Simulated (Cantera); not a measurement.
A Cantera script and what it prints.

```python
import numpy as np
import cantera as ct

gas_names = """
    Hg NO N2
""".split()
cond_names = """
    HgO(s)
""".split()


# ... load() reads the species with a 1 bar reference pressure and builds the phases ...
species = {s.name: s for s in load("nasa_gas.yaml", gas_names) + load("nasa_condensed.yaml", cond_names)}
# Each term lists the table entries of one substance; the one whose range holds T is used.
reactions = {
    '2 Hg(g) + 2 NO(g) = 2 HgO + N2(g)':
        [(-2, ['Hg']), (-2, ['NO']), (2, ['HgO(s)']), (1, ['N2'])],
}


def pick(names, T):
    return next(species[n] for n in names if species[n].thermo.min_temp <= T <= species[n].thermo.max_temp)


results = []
for label, terms in reactions.items():
    print(label)
    print("     T/K   dH/kJ  dS/(J/K)   dG/kJ   log10 K")
    for T in [300, 425, 525, 625, 725, 825]:
        used = [(nu, pick(names, T)) for nu, names in terms]
        dH = sum(nu * s.thermo.h(T) for nu, s in used) / 1e6
        dS = sum(nu * s.thermo.s(T) for nu, s in used) / 1e3
        dG = dH - T * dS / 1e3
        logK = -dG * 1e6 / (ct.gas_constant * T * np.log(10))
        results.append((label, T, dH, dS, dG, logK, [s.name for _, s in used]))
        print(f"{T:8g} {dH:8.1f} {dS:8.1f} {dG:8.1f} {logK:8.2f}")
```

Result:

```
2 Hg(g) + 2 NO(g) = 2 HgO + N2(g)
     T/K   dH/kJ  dS/(J/K)   dG/kJ   log10 K
     300   -486.8   -439.2   -355.1    61.83
     425   -484.2   -431.8   -300.6    36.95
     525   -481.3   -425.7   -257.8    25.65
     625   -477.9   -419.9   -215.5    18.01
     725   -474.3   -414.5   -173.8    12.52
     825   -470.4   -409.5   -132.6     8.39
```

Standard-state values (1 bar) from the NASA 1993 polynomials, evaluated with Cantera. Condensed species are held in their standard states even where they would react or evaporate.
